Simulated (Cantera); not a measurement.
A closed system holds: 1 mol Si, 1.4 mol HBr, held at 21.0 Pa.

Method: chemical equilibrium by Gibbs-energy minimisation in Cantera with the NASA 1993 tables (ideal gas, pure condensed phases). Candidate condensed phases: Br₂, Si; 19 gas species. The tables' values for SiBr₃ are old estimates; treat these amounts as uncertain. Rates play no part. All values below are at 923 K.

Base state: H₂ 0.594, SiBr₄ 0.286, HBr 0.0991, SiBr₂ 0.0144, SiHBr₃ 0.00348, SiBr₃ 0.00296, SiH₂Br₂ 1.99e-5 (mole fractions); condensed: Si(s).

Question: What changes in the equilibrium state with this change: HBr from 1.4 to 18 mol?

Answer: 
```csv
species,before,after
HBr,0.0991,0.823
H₂,0.594,0.118
SiBr₄,0.286,0.0588
SiBr₂,0.0144,8.47e-6
SiH₂Br₂,1.99e-5,2.32e-9
SiHBr₃,0.00348,1.70e-5
SiBr₃,0.00296,3.26e-5
Br,7.43e-6,0.000139
"Si(s), mol",0.667,0
```
